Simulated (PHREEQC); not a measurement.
H3PO4 is added in steps, without added water, to 1 kg of water holding 1.2 mmol/kgw NaHS, 3.3 mmol/kgw NaCl and 16 mmol/kgw NaAsO2, at 20 °C. The system is closed to oxygen. CO2 from the air is kept out. Only these solids could form: Arsenolite, As2S3(am), Halite.

Base run: PHREEQC, ion-association model, wateq4f.dat. Each further column changes one thing. The table gives AsS(OH)(HS)- (mol/kgw).

| H3PO4 added (mol) | base | metal-ligand complexes left out | all activity coefficients set to 1 | Davies equation for every ion | Debye-Hückel limiting law |
|---|---|---|---|---|---|
| 0 | 0.000360 | 0.000360 | 0.000360 | 0.000360 | 0.000360 |
| 0.00375 | 0.000593 | 0.000593 | 0.000593 | 0.000593 | 0.000593 |
| 0.006562 | 0.000597 | 0.000597 | 0.000597 | 0.000597 | 0.000597 |
| 0.01031 | 3.66e-5 | 3.72e-5 | 4.75e-5 | 3.64e-5 | 3.42e-5 |
| 0.01312 | 8.93e-6 | 9.12e-6 | 1.17e-5 | 8.89e-6 | 8.37e-6 |
| 0.01688 | 4.19e-7 | 4.28e-7 | 5.35e-7 | 4.17e-7 | 3.97e-7 |
| 0.01969 | 2.55e-9 | 2.55e-9 | 2.34e-9 | 2.57e-9 | 2.63e-9 |
| 0.02344 | 1.06e-9 | 1.06e-9 | 9.70e-10 | 1.07e-9 | 1.10e-9 |
| 0.02625 | 7.55e-10 | 7.55e-10 | 6.87e-10 | 7.62e-10 | 7.83e-10 |
| 0.03 | 5.54e-10 | 5.54e-10 | 5.02e-10 | 5.59e-10 | 5.76e-10 |

The polysulfide entries of wateq4f.dat were taken out for this run. H3PO4, which wateq4f.dat lacks, is added to it with the constant of phreeqc.dat.
